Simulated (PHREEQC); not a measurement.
Predominance of Al at 25 °C: total Al 2e-07 mol/kgw, in an inert sodium salt; pH is set by adding NaOH or an inert acid, and the ionic strength runs from 0.10 to 0.67 mol/kgw over the map. No CO2 enters from the air. The second axis is log10 of total S(6) in mol/kgw; Al is present as Al, under 0.21 atm of O2. Only these solids could form: Gibbsite, Basaluminite.  Each point names the form that holds most of the Al.

Model: ion-association model, wateq4f.dat, run in PHREEQC.

```
log total S(6) | pH from 1 to 13 in steps of 1
  -0.9 | D D D D D C C A A A A A A
 -1.32 | D D D D D C C A A A A A A
 -1.73 | B D D D D C C A A A A A A
 -2.15 | B B D D D C C A A A A A A
 -2.57 | B B B B B C C A A A A A A
 -2.98 | B B B B B C C A A A A A A
  -3.4 | B B B B B C C A A A A A A
 -3.82 | B B B B B C C A A A A A A
 -4.23 | B B B B B C C A A A A A A
 -4.65 | B B B B B C C A A A A A A
 -5.07 | B B B B B C C A A A A A A
 -5.48 | B B B B B C C A A A A A A
  -5.9 | B B B B B C C A A A A A A
```

Key: A = Al(OH)4-, B = Al+3, C = Gibbsite (solid), D = AlSO4+.

Phases and species missing from the database can't appear, and slow reactions may keep a real system off this map.
